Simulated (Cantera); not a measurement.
Input (Python, Cantera) and output of one run.

```python
import numpy as np
import cantera as ct

gas_names = """
    H2O NH3 N2O
""".split()
cond_names = """
    ZrN(s) ZrN(L) Zr(a) Zr(b) Zr(L)
""".split()


def load(file, names, dense=False):
    # The tables refer to 1 bar. Condensed volumes are neglected.
    table = {s.name: s for s in ct.Species.list_from_file(file)}
    out = []
    for n in names:
        d = dict(table[n].input_data)
        d["thermo"] = dict(d["thermo"], **{"reference-pressure": 1e5})
        if dense:
            d["equation-of-state"] = {"model": "constant-volume", "density": "1e6 g/cm^3"}
        out.append(ct.Species.from_dict(d))
    return out


species = {s.name: s for s in load("nasa_gas.yaml", gas_names) + load("nasa_condensed.yaml", cond_names)}
# Each term lists the table entries of one substance; the one whose range holds T is used.
reactions = {
    '8 ZrN + 3 H2O(g) = 8 Zr + 2 NH3(g) + 3 N2O(g)':
        [(-8, ['ZrN(s)', 'ZrN(L)']), (-3, ['H2O']), (8, ['Zr(a)', 'Zr(b)', 'Zr(L)']), (2, ['NH3']), (3, ['N2O'])],
}


def pick(names, T):
    return next(species[n] for n in names if species[n].thermo.min_temp <= T <= species[n].thermo.max_temp)


results = []
for label, terms in reactions.items():
    print(label)
    print("     T/K   dH/kJ  dS/(J/K)   dG/kJ   log10 K")
    for T in [300, 2373, 2473, 2573, 2673, 2773, 2873, 2973]:
        used = [(nu, pick(names, T)) for nu, names in terms]
        dH = sum(nu * s.thermo.h(T) for nu, s in used) / 1e6
        dS = sum(nu * s.thermo.s(T) for nu, s in used) / 1e3
        dG = dH - T * dS / 1e3
        logK = -dG * 1e6 / (ct.gas_constant * T * np.log(10))
        results.append((label, T, dH, dS, dG, logK, [s.name for _, s in used]))
        print(f"{T:8g} {dH:8.1f} {dS:8.1f} {dG:8.1f} {logK:8.2f}")
```

Output:

```
8 ZrN + 3 H2O(g) = 8 Zr + 2 NH3(g) + 3 N2O(g)
     T/K   dH/kJ  dS/(J/K)   dG/kJ   log10 K
     300   3800.3    478.4   3656.8  -636.69
    2373   3932.0    509.5   2723.0   -59.94
    2473   3932.3    509.6   2672.1   -56.44
    2573   3932.1    509.5   2621.1   -53.21
    2673   3931.4    509.2   2570.2   -50.22
    2773   3930.1    508.8   2519.3   -47.45
    2873   3928.3    508.1   2468.4   -44.88
    2973   3926.0    507.3   2417.7   -42.48
```

Standard-state values (1 bar) from the NASA 1993 polynomials, evaluated with Cantera. ZrN: taken at fixed stoichiometry. Condensed species are held in their standard states even where they would react or evaporate.
